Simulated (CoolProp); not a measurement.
A single-stage vapour-compression cycle with the fluid: evaporating at 323.15 K (dew point), condensing at 351.15 K (bubble point), superheat 2 K, subcooling 5 K, compressor efficiency 0.75, no pressure losses. The same conditions are run with several fluids, on thermodynamics alone (safety and materials aside).

The numbers come from the reference Helmholtz-energy equation of state of each fluid (cyclopropane: Polt 1992; R1234ze(Z): Akasaka 2019; isobutane: Bücker 2006; neopentane: Lemmon 2006; R236EA: Rui 2013; R141b: Lemmon 2006) in CoolProp. The equations of Platzer and Polt are older, rougher fits.

```
fluid         cooling COP  pressure ratio  discharge temperature (K)  refrigerating effect (kJ/kg)  volumetric capacity (kJ/m³)
------------  -----------  --------------  -------------------------  ----------------------------  ---------------------------
cyclopropane            ?            1.81                      363.3                           306                         7940
R1234ze(Z)           7.79            2.09                      356.2                           159                         2990
isobutane            7.41            1.88                      352.1                           240                            ?
neopentane              ?               ?                      351.1                           226                            ?
R236EA               7.51            2.10                      351.1                           113                         3280
R141b                   ?            2.19                      357.7                           188                         1570
```

Task: Fill in the missing entries.

Result: 
- cyclopropane, cooling COP: 7.43
- isobutane, volumetric capacity (kJ/m³): 4180
- neopentane, cooling COP: 7.59
- neopentane, pressure ratio: 1.98
- neopentane, volumetric capacity (kJ/m³): 2400
- R141b, cooling COP: 8.07

The compression ends wet for: neopentane; R236EA.
